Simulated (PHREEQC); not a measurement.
Predominance of Fe at 25 °C: total Fe 9e-07 mol/kgw, in an inert sodium salt; pH is set by adding NaOH or an inert acid, and the ionic strength runs from 0.10 to 0.12 mol/kgw over the map. No CO2 enters from the air. The second axis is log10 of total F in mol/kgw; Fe is present as Fe(3), under 0.21 atm of O2. Solids allowed: Goethite. Others were left out.  Each point names the form that holds most of the Fe.

Model: ion-association model, wateq4f.dat, run in PHREEQC.

```
log total F | pH from 2 to 12 in steps of 0.83
  -2.6 | 4  4  1  1  1  1  1  1  1  1  1  1  1
  -3.1 | 3  4  1  1  1  1  1  1  1  1  1  1  1
  -3.6 | 3  1  1  1  1  1  1  1  1  1  1  1  1
  -4.1 | 3  1  1  1  1  1  1  1  1  1  1  1  1
  -4.6 | 3  1  1  1  1  1  1  1  1  1  1  1  1
  -5.1 | 2  1  1  1  1  1  1  1  1  1  1  1  1
  -5.6 | 2  1  1  1  1  1  1  1  1  1  1  1  1
  -6.1 | 2  1  1  1  1  1  1  1  1  1  1  1  1
  -6.6 | 2  1  1  1  1  1  1  1  1  1  1  1  1
  -7.1 | 2  1  1  1  1  1  1  1  1  1  1  1  1
  -7.6 | 2  1  1  1  1  1  1  1  1  1  1  1  1
  -8.1 | 2  1  1  1  1  1  1  1  1  1  1  1  1
  -8.6 | 2  1  1  1  1  1  1  1  1  1  1  1  1
```

Key: 1 = Goethite (solid), 2 = Fe+3, 3 = FeF+2, 4 = FeF2+.

Phases and species missing from the database can't appear, and slow reactions may keep a real system off this map. Fluoro complexes past AlF4- and FeF3 are missing from the database.
